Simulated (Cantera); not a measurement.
Source: NASA polynomial tables (part measured, part estimated), evaluated in Cantera. Values are per mole of reaction as written; species without (g) are pure solids or liquids, kept so even where they would boil at 1 bar.

Between 300 and 1573 K, where is each reaction favourable under standard conditions?
- Mg + NO2(g) → NO(g) + MgO


- Mg + NO2(g) → NO(g) + MgO: ΔG° is -534 kJ at 300 K and -488 kJ at 1573 K; it stays negative (K > 1). ΔH° is -551 kJ and ΔS° -40 J/K at 1573 K.
